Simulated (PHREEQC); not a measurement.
Consider water at 25 °C with 0.0041 mol/kgw (NH4)2SiF6. Closed to the air; pH follows from the charge balance.

The numbers come from PHREEQC with the ion-association model, phreeqc.dat.

Question: Give the saturation index SI = log(IAP/K) of Chalcedony (SiO2), SiO2(a) (SiO2), Quartz (SiO2), before anything precipitates. Which could form?

Answer: Chalcedony +0.30; SiO2(a) -0.54; Quartz +0.73. Supersaturated: Chalcedony, Quartz. (pH 3.20.)

SiF6-2 is the database's only silicon fluoride.

A positive SI says that a solid can form, not how fast.
